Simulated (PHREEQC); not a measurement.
## Hard or scaling water

Make-up at 80 °C: 0.0058 mol MgCl2, 7.4e-05 mol CO2 and 2.6e-07 mol H4SiO4 per kg of water. Closed to the air; pH follows from the charge balance.

The numbers come from PHREEQC with the Pitzer model, pitzer.dat.

Question: Give the saturation index SI = log(IAP/K) of SiO2(a) (SiO2), Magnesite (MgCO3), before anything precipitates. Which could form?

Answer: SiO2(a) -4.31; Magnesite -4.63. All of them are undersaturated. (pH 5.24.)

Constants without temperature data keep their 25 °C values here.

A positive SI says that a solid can form, not how fast.
